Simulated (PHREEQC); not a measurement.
Part of a PHREEQC output (ion-association model, phreeqc.dat) (species under 1e-09 mol/kgw left out):

```
Initial solution 1.

-----------------------------Solution composition------------------------------

	Elements           Molality       Moles

	Ca                5.100e-04   5.100e-04
	Cl                6.900e-05   6.900e-05
	K                 6.900e-05   6.900e-05
	Mg                3.900e-04   3.900e-04
	Na                2.600e-04   2.600e-04
	P                 1.300e-04   1.300e-04
	S(6)              9.000e-04   9.000e-04

----------------------------Description of solution----------------------------

                                       pH  =   8.091      Charge balance
                                       pe  =   4.000
    Specific Conductance (µS/cm,  25°C)  = 233
                        Density (g/cm³)  =   0.99718
                               Volume (L)  =   1.00297
                        Activity of water  =   1.000
                 Ionic strength (mol/kgw)  =   3.598e-03
                       Mass of water (kg)  =   1.000e+00
                 Total alkalinity (eq/kg)  =   1.300e-04
                       Temperature (°C)  =  25.00
                  Electrical balance (eq)  =   1.003e-12
 Percent error, 100*(Cat-|An|)/(Cat+|An|)  =   0.00
                               Iterations  =   8
                                  Total H  = 1.110126e+02
                                  Total O  = 5.551034e+01

----------------------------Distribution of species----------------------------

                                               Log       Log       Log    mole V
   Species          Molality    Activity  Molality  Activity     Gamma  cm³/mol

   OH-             1.334e-06   1.249e-06    -5.875    -5.903    -0.029     -4.08
   H+              8.603e-09   8.103e-09    -8.065    -8.091    -0.026      0.00
   H2O             5.551e+01   1.000e+00     1.744    -0.000     0.000     18.07
Ca            5.100e-04
   Ca+2            4.534e-04   3.513e-04    -3.344    -3.454    -0.111    -18.05
   CaSO4           3.962e-05   3.965e-05    -4.402    -4.402     0.000      7.50
   CaHPO4          1.290e-05   1.291e-05    -4.889    -4.889     0.000     (0)
   CaPO4-          4.018e-06   3.770e-06    -5.396    -5.424    -0.028     (0)
   CaH2PO4+        8.381e-08   7.864e-08    -7.077    -7.104    -0.028     (0)
   CaOH+           7.679e-09   7.194e-09    -8.115    -8.143    -0.028     (0)
Cl            6.900e-05
   Cl-             6.900e-05   6.462e-05    -4.161    -4.190    -0.028     18.10
K             6.900e-05
   K+              6.869e-05   6.431e-05    -4.163    -4.192    -0.029      9.03
   KSO4-           3.057e-07   2.868e-07    -6.515    -6.542    -0.028     34.13
   KHPO4-          8.959e-09   8.407e-09    -8.048    -8.075    -0.028     38.14
Mg            3.900e-04
   Mg+2            3.343e-04   2.597e-04    -3.476    -3.586    -0.110    -21.73
   MgSO4           3.861e-05   3.864e-05    -4.413    -4.413     0.000      5.84
   MgHPO4          1.289e-05   1.291e-05    -4.890    -4.889     0.000     (0)
   MgPO4-          4.006e-06   3.759e-06    -5.397    -5.425    -0.028     (0)
   MgOH+           1.238e-07   1.163e-07    -6.907    -6.934    -0.027     (0)
   MgH2PO4+        7.890e-08   7.403e-08    -7.103    -7.131    -0.028     (0)
Na            2.600e-04
   Na+             2.591e-04   2.429e-04    -3.586    -3.614    -0.028     -1.44
   NaSO4-          8.237e-07   7.729e-07    -6.084    -6.112    -0.028     13.98
   NaHPO4-         3.385e-08   3.176e-08    -7.470    -7.498    -0.028     33.70
P             1.300e-04
   HPO4-2          8.664e-05   6.704e-05    -4.062    -4.174    -0.111      6.82
   CaHPO4          1.290e-05   1.291e-05    -4.889    -4.889     0.000     (0)
   MgHPO4          1.289e-05   1.291e-05    -4.890    -4.889     0.000     (0)
   H2PO4-          9.325e-06   8.750e-06    -5.030    -5.058    -0.028     33.24
   CaPO4-          4.018e-06   3.770e-06    -5.396    -5.424    -0.028     (0)
   MgPO4-          4.006e-06   3.759e-06    -5.397    -5.425    -0.028     (0)
   CaH2PO4+        8.381e-08   7.864e-08    -7.077    -7.104    -0.028     (0)
   MgH2PO4+        7.890e-08   7.403e-08    -7.103    -7.131    -0.028     (0)
   NaHPO4-         3.385e-08   3.176e-08    -7.470    -7.498    -0.028     33.70
   KHPO4-          8.959e-09   8.407e-09    -8.048    -8.075    -0.028     38.14
   PO4-3           6.713e-09   3.730e-09    -8.173    -8.428    -0.255    -23.00
S(6)          9.000e-04
   SO4-2           8.206e-04   6.348e-04    -3.086    -3.197    -0.112     14.62
   CaSO4           3.962e-05   3.965e-05    -4.402    -4.402     0.000      7.50
   MgSO4           3.861e-05   3.864e-05    -4.413    -4.413     0.000      5.84
   NaSO4-          8.237e-07   7.729e-07    -6.084    -6.112    -0.028     13.98
   KSO4-           3.057e-07   2.868e-07    -6.515    -6.542    -0.028     34.13

------------------------------Saturation indices-------------------------------

  Phase               SI** log IAP   log K(298 K,   1 atm)

  Gypsum           -2.07     -6.65   -4.58  CaSO4:2H2O
  H2(g)           -24.23    -27.33   -3.10  H2
  H2O(g)           -1.50     -0.00    1.50  H2O
  Halite           -9.37     -7.80    1.57  NaCl
  Hydroxyapatite    5.99      2.57   -3.42  Ca5(PO4)3OH
  O2(g)           -34.82    -37.71   -2.89  O2
  Sylvite          -9.28     -8.38    0.90  KCl

**For a gas, SI = log10(fugacity). Fugacity = pressure * phi / 1 atm.
  For ideal gases, phi = 1.
```

**Question.** What share of the P does its main species hold, and what mean charge does dissolved P carry?

**Answer.** HPO4-2 holds 67 % of the P; over all its species the charge per P is -1.47.

No solid was allowed to form. Saturation is exceeded, for instance for Hydroxyapatite; the values hold only as long as no solid forms. Rows of some solids may be left out of the saturation table. The pe isn't typed and stays at its default of 4, so the indices of metals, sulfur and redox gases mean little.
